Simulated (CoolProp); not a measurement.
Vapour pressure (MPa) of CF3OCH3 (HFE-143m): the reference equation beside estimates from Tc = 377.9 K, pc = 3.645 MPa, ω = 0.289. Clausius-Clapeyron is anchored at 265.9 K with a constant enthalpy of vaporisation of 20.33 kJ/mol.

Model: reference Helmholtz-energy equation of state, Akasaka 2012, in CoolProp.

```csv
T (K),reference,Clausius-Clapeyron,Redlich-Kwong,Soave-Redlich-Kwong,Peng-Robinson
265.9,0.1968,0.1968,___,0.1973,0.1966
268.7,___,0.2166,0.3630,0.2192,0.2182
271.5,0.2419,0.2379,0.3953,0.2430,0.2416
274.3,0.2673,___,0.4295,0.2687,___
277.1,0.2947,0.2854,___,0.2965,0.2942
279.9,0.3241,0.3117,0.5043,0.3264,0.3236
282.7,0.3557,0.3399,0.5449,___,0.3552
285.5,0.3896,0.3700,0.5877,0.3930,0.3891
288.3,0.4259,___,0.6329,0.4300,___
291.1,0.4648,0.4362,0.6805,0.4696,0.4643
293.9,0.5062,0.4726,0.7305,0.5118,0.5058
```

Some entries are withheld; supply them.


- 265.9, Redlich-Kwong: 0.3327
- 268.7, reference: 0.2185
- 274.3, Clausius-Clapeyron: 0.2608
- 274.3, Peng-Robinson: 0.2669
- 277.1, Redlich-Kwong: 0.4658
- 282.7, Soave-Redlich-Kwong: 0.3585
- 288.3, Clausius-Clapeyron: 0.4020
- 288.3, Peng-Robinson: 0.4254

Absolute difference from the reference over all 11 rows, mean and median: Clausius-Clapeyron 3.6 and 3.8 %, Redlich-Kwong 56.0 and 55.6 %, Soave-Redlich-Kwong 0.7 and 0.7 %, Peng-Robinson 0.1 and 0.1 %.
